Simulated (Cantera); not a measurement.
Predominance diagram of Ti at 1450 K against the partial pressures of O₂ and CO (log10, bar). Standard-state values (1 bar) from the NASA 1993 polynomials, evaluated with Cantera. Candidates: Ti(β), TiC(s), TiO(s), TiO₂(rutile), Ti₂O₃(s), Ti₃O₅(s), Ti₄O₇(s). Only these pure phases compete in this equilibrium. TiC, TiO: taken at fixed stoichiometry. Not in the tables: Magnéli phases beyond Ti₄O₇, TiC-TiO solid solutions.

Problem. Which phase is stable at these pairs, and which metal-bearing vapour leads over it? (-9.9, -1.1); (-14.1, -11.8); (-2.8, -13.9); (-8.5, -7.5); (-21.1, -11.8); (-19.7, -16); (-8.5, -9.6)

Solution. 
| log p(O₂) | log p(CO) | phase | chief vapour | log p (bar) |
|---|---|---|---|---|
| -9.9 | -1.1 | TiO₂(rutile) | TiO₂ | -12.7 |
| -14.1 | -11.8 | TiO₂(rutile) | TiO₂ | -12.7 |
| -2.8 | -13.9 | TiO₂(rutile) | TiO₂ | -12.7 |
| -8.5 | -7.5 | TiO₂(rutile) | TiO₂ | -12.7 |
| -21.1 | -11.8 | Ti₂O₃(s) | TiO | -12.1 |
| -19.7 | -16 | Ti₂O₃(s) | TiO | -12.5 |
| -8.5 | -9.6 | TiO₂(rutile) | TiO₂ | -12.7 |
